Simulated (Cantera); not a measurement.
Reactions in the system C-K-O

Standard-state values (1 bar) from the NASA 1993 polynomials, evaluated with Cantera. Values are per mole of reaction as written; species without (g) are pure solids or liquids, kept so even where they would boil at 1 bar.

O2(g) + 2 K(g) + CO(g) → K2CO3

| T (K) | ΔH° (kJ) | ΔS° (J/K) | ΔG° (kJ) | log10 K |
|---|---|---|---|---|
| 448 | -1214.1 | -558.6 | -963.9 | 112.38 |
| 523 | -1211.4 | -553.0 | -922.2 | 92.10 |
| 598 | -1208.2 | -547.2 | -880.9 | 76.95 |
| 673 | -1204.5 | -541.4 | -840.1 | 65.20 |
| 748 | -1200.3 | -535.5 | -799.7 | 55.85 |
| 823 | -1195.6 | -529.6 | -759.8 | 48.22 |
| 898 | -1190.6 | -523.7 | -720.3 | 41.90 |
| 973 | -1185.0 | -517.8 | -681.2 | 36.57 |
| 1048 | -1179.0 | -511.8 | -642.6 | 32.03 |
| 1123 | -1172.5 | -505.8 | -604.5 | 28.12 |
